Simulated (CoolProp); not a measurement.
The fluid at 436.6 K and 0.251 MPa is compressed adiabatically to 0.413 MPa with isentropic efficiency 0.7. The same conditions are run with several fluids, on thermodynamics alone (safety and materials aside).

Values from CoolProp's reference Helmholtz-energy equation of state of each fluid (R1123: Akasaka 2020; neopentane: Lemmon 2006; CF4 (R14): Platzer 1990; propylene: Lemmon 2013; isohexane: Lemmon 2006). The equations of Platzer and Polt are older, rougher fits.

Task: Rank R1123, neopentane, CF4 (R14), propylene, isohexane by work (kJ/kg), highest first.

Result: propylene (62.1), neopentane (35.1), R1123 (32.0), CF4 (R14) (30.1), isohexane (28.6)

```csv
fluid,final temperature (K),final density (kg/m³)
R1123,467.3,8.80
neopentane,452.5,8.24
CF4 (R14),471.4,9.28
propylene,466.9,4.54
isohexane,450.5,10.2
```
